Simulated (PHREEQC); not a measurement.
NaF is added in steps, without added water, to 1 kg of water holding 0.00047 mol CaSO4, 0.00012 mol Na2HPO4 and 0.026 mol KCl, at 8 °C. O2 is buffered at 0.21 atm. CO2 from the air is kept out. The run lets Gypsum, Fluorite, Portlandite, Hydroxyapatite, Fluorapatite, Halite, Mirabilite precipitate or redissolve, and no other solid.

Base run: PHREEQC, ion-association model, wateq4f.dat. Each further column changes one thing. The table gives pH.

| NaF added (mol) | base | temperature from 8 to 55 °C | 0.0075 mol/kgw H3PO4 added | diluted 100-fold with water | no solid may form |
|---|---|---|---|---|---|
| 0 | 7.42 | 6.73 | 2.36 | 7.93 | 8.47 |
| 0.0026 | 8.21 | 7.07 | 2.47 | 7.93 | 8.47 |
| 0.0065 | 8.81 | 8.01 | 2.69 | 7.96 | 8.47 |
| 0.0104 | 8.81 | 8.01 | 2.91 | 7.99 | 8.48 |
| 0.013 | 8.80 | 8.00 | 3.04 | 8.00 | 8.48 |
| 0.0156 | 8.80 | 8.00 | 3.14 | 8.02 | 8.49 |
| 0.0195 | 8.79 | 8.00 | 3.27 | 8.04 | 8.49 |
| 0.0234 | 8.79 | 7.99 | 3.37 | 8.06 | 8.49 |
| 0.026 | 8.79 | 7.99 | 3.43 | 8.07 | 8.50 |

H3PO4, which wateq4f.dat lacks, is added to it with the constant of phreeqc.dat. At this temperature some constants are extrapolated from 25 °C, and those without enthalpy data are left unchanged. In at least one series the solution becomes supersaturated in solids that the run did not let form, among them Fluorite, Hydroxyapatite, Fluorapatite.
